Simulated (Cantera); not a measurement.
Cantera with NASA thermochemical tables; ideal gases at 1 bar, condensed phases pure. Values are per mole of reaction as written; species without (g) are pure solids or liquids, kept so even where they would boil at 1 bar.

2 MgF2 + O2(g) = 4 F(g) + 2 MgO, with ΔH° = 1363.6 kJ and ΔS° = 369.3 J/K at 300 K.

How far is the shortcut ΔG° ≈ ΔH°(300 K) − T·ΔS°(300 K) from the full temperature-dependent value at 1025, 1175, 1325, 1475, 1625 K?


```tsv
T (K)	shortcut (kJ)	full (kJ)	difference (kJ)	difference in log10 K	condensed phases
1025	985.1	982.6	2.4	-0.12	MgF2(s), MgO(s)
1175	929.7	927.0	2.6	-0.12	MgF2(s), MgO(s)
1325	874.3	871.7	2.6	-0.10	MgF2(s), MgO(s)
1475	818.9	816.5	2.4	-0.08	MgF2(s), MgO(s)
1625	763.5	768.3	-4.8	0.16	MgF2(l), MgO(s)
```
The shortcut ignores heat capacities and the phase changes listed.
